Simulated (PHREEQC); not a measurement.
Part of a PHREEQC output (ion-association model, phreeqc.dat) (species under 1e-09 mol/kgw left out):

```
Initial solution 1.

-----------------------------Solution composition------------------------------

	Elements           Molality       Moles

	Cu(2)             3.200e-04   3.200e-04
	S(6)              4.232e-02   4.232e-02
	Si                8.000e-05   8.000e-05

----------------------------Description of solution----------------------------

                                       pH  =   1.374      Charge balance
                                       pe  =   4.000
    Specific Conductance (µS/cm,  50°C)  = 28554
                        Density (g/cm³)  =   0.99065
                               Volume (L)  =   1.01366
                        Activity of water  =   0.998
                 Ionic strength (mol/kgw)  =   5.960e-02
                       Mass of water (kg)  =   1.000e+00
                 Total alkalinity (eq/kg)  =  -8.400e-02
                       Temperature (°C)  =  50.00
                  Electrical balance (eq)  =   1.416e-13
 Percent error, 100*(Cat-|An|)/(Cat+|An|)  =   0.00
                               Iterations  =   9
                                  Total H  = 1.110968e+02
                                  Total O  = 5.567582e+01

----------------------------Distribution of species----------------------------

                                               Log       Log       Log    mole V
   Species          Molality    Activity  Molality  Activity     Gamma  cm³/mol

   H+              5.034e-02   4.231e-02    -1.298    -1.374    -0.075      0.00
   H2O             5.551e+01   9.984e-01     1.744    -0.001     0.000     18.23
Cu(2)         3.200e-04
   Cu+2            2.316e-04   1.032e-04    -3.635    -3.986    -0.351    -26.46
   CuSO4           8.836e-05   8.958e-05    -4.054    -4.048     0.006     15.38
S(6)          4.232e-02
   HSO4-           3.366e-02   2.703e-02    -1.473    -1.568    -0.095     41.51
   SO4-2           8.567e-03   3.624e-03    -2.067    -2.441    -0.374     17.07
   CuSO4           8.836e-05   8.958e-05    -4.054    -4.048     0.006     15.38
Si            8.000e-05
   H4SiO4          8.000e-05   8.111e-05    -4.097    -4.091     0.006     50.51

------------------------------Saturation indices-------------------------------

  Phase               SI** log IAP   log K(323 K,   1 atm)

  Chalcedony       -0.81     -4.09   -3.28  SiO2
  H2(g)           -10.86    -14.00   -3.14  H2
  H2O(g)           -0.92     -0.00    0.92  H2O
  O2(g)           -53.91    -56.94   -3.03  O2
  Quartz           -0.45     -4.09   -3.64  SiO2
  SiO2(a)          -1.57     -4.09   -2.52  SiO2

**For a gas, SI = log10(fugacity). Fugacity = pressure * phi / 1 atm.
  For ideal gases, phi = 1.
```

What share of the Cu does its main species hold, and what mean charge does dissolved Cu carry?

Cu+2 holds 72 % of the Cu; over all its species the charge per Cu is 1.45.

No solid was allowed to form. Constants without temperature data keep their 25 °C values here. Rows of some solids may be left out of the saturation table. The pe isn't typed and stays at its default of 4, so the indices of metals, sulfur and redox gases mean little. Solids whose constants lack an enthalpy keep their 25 °C log K in the table.
